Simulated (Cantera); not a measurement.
An adiabatic, constant-pressure homogeneous reactor starts with CH4 : CO : O2 : N2 : CO2 = 1 : 0.49 : 4.32 : 16.2 : 0.5 (molar parts), equivalence ratio 0.52, at 1775 K and 100000 Pa. Integrator tolerance rtol = 1e-08.

Detailed kinetics in Cantera: GRI-Mech 3.0 (53 species, 325 reactions).

| quantity | before | after |
|---|---|---|
| time of steepest temperature rise | 0.126 ms | 93.3 µs |
| temperature at 2.00 s | 2577 K | 2592 K |
| equilibrium temperature | 2577 K | 2592 K |
| x(CH4) at 2.00 s | <1e-12 (gas-phase equilibrium <1e-12) | <1e-12 (gas-phase equilibrium <1e-12) |
| x(CO) at 2.00 s | 0.0139 (gas-phase equilibrium 0.0139) | 0.0129 (gas-phase equilibrium 0.0129) |
| x(O2) at 2.00 s | 0.0859 (gas-phase equilibrium 0.0859) | 0.0856 (gas-phase equilibrium 0.0856) |
| x(OH) at 2.00 s | 0.0130 (gas-phase equilibrium 0.0130) | 0.0125 (gas-phase equilibrium 0.0125) |
| x(CH2O) at 2.00 s | 1.29e-11 (gas-phase equilibrium 1.29e-11) | 1.53e-11 (gas-phase equilibrium 1.53e-11) |
| x(H2O2) at 2.00 s | 1.91e-7 (gas-phase equilibrium 1.91e-7) | 2.35e-7 (gas-phase equilibrium 2.35e-7) |
| x(CH3) at 2.00 s | <1e-12 (gas-phase equilibrium <1e-12) | <1e-12 (gas-phase equilibrium <1e-12) |

### Question
Name the change that produced these shifts.
A. initial temperature 1775 to 1450 K
B. O2 4.32 to 2.3 parts
C. O2 4.32 to 2 parts
D. pressure from 100000 Pa to 140000 Pa

### Answer
D, pressure from 100000 Pa to 140000 Pa
